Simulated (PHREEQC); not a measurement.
PHREEQC input (ion-association model, phreeqc.dat):

```
SOLUTION 1
  temp 46
  units mmol/kgw
  pH 7 charge
  N(-3) 7
  C(4) 0.172
  K 0.064
END
```

Output:

```
Initial solution 1.

-----------------------------Solution composition------------------------------

	Elements           Molality       Moles

	C(4)              1.720e-04   1.720e-04
	K                 6.400e-05   6.400e-05
	N(-3)             7.000e-03   7.000e-03

----------------------------Description of solution----------------------------

                                       pH  =   9.817      Charge balance
                                       pe  =   4.000
    Specific Conductance (µS/cm,  46°C)  = 161
                        Density (g/cm³)  =   0.98975
                               Volume (L)  =   1.01049
                        Activity of water  =   1.000
                 Ionic strength (mol/kgw)  =   5.703e-04
                       Mass of water (kg)  =   1.000e+00
                 Total alkalinity (eq/kg)  =   7.064e-03
                       Total CO2 (mol/kg)  =   1.720e-04
                       Temperature (°C)  =  46.00
                  Electrical balance (eq)  =  -2.550e-14
 Percent error, 100*(Cat-|An|)/(Cat+|An|)  =  -0.00
                               Iterations  =   7
                                  Total H  = 1.110343e+02
                                  Total O  = 5.550702e+01

----------------------------Distribution of species----------------------------

                                               Log       Log       Log    mole V
   Species          Molality    Activity  Molality  Activity     Gamma  cm³/mol

   OH-             2.900e-04   2.819e-04    -3.538    -3.550    -0.012     -3.78
   H+              1.565e-10   1.523e-10    -9.806    -9.817    -0.012      0.00
   H2O             5.551e+01   9.999e-01     1.744    -0.000     0.000     18.20
C(4)          1.720e-04
   HCO3-           1.178e-04   1.145e-04    -3.929    -3.941    -0.012     25.62
   CO3-2           5.417e-05   4.844e-05    -4.266    -4.315    -0.049     -5.11
   CO2             3.388e-08   3.388e-08    -7.470    -7.470     0.000     35.46
   (CO2)2          3.897e-17   3.897e-17   -16.409   -16.409     0.000     70.91
H(0)          2.700e-31
   H2              1.350e-31   1.350e-31   -30.870   -30.870     0.000     28.59
K             6.400e-05
   K+              6.400e-05   6.221e-05    -4.194    -4.206    -0.012      9.50
N(-3)         7.000e-03
   NH3             6.548e-03   6.549e-03    -2.184    -2.184     0.000     24.86
   NH4+            4.522e-04   4.394e-04    -3.345    -3.357    -0.012     18.27
O(0)          9.804e-25
   O2              4.902e-25   4.902e-25   -24.310   -24.310     0.000     31.72

------------------------------Saturation indices-------------------------------

  Phase               SI** log IAP   log K(319 K,   1 atm)

  CO2(g)           -5.79     -7.47   -1.68  CO2
  H2(g)           -27.74    -30.87   -3.13  H2
  H2O(g)           -1.00     -0.00    1.00  H2O
  NH3(g)           -3.58     -2.18    1.39  NH3
  O2(g)           -21.30    -24.31   -3.01  O2

**For a gas, SI = log10(fugacity). Fugacity = pressure * phi / 1 atm.
  For ideal gases, phi = 1.
```

No solid was allowed to form. At this temperature some constants are extrapolated from 25 °C, and those without enthalpy data are left unchanged. Rows of some solids may be left out of the saturation table. The pe isn't typed and stays at its default of 4, so the indices of metals, sulfur and redox gases mean little. Solids whose constants lack an enthalpy keep their 25 °C log K in the table.
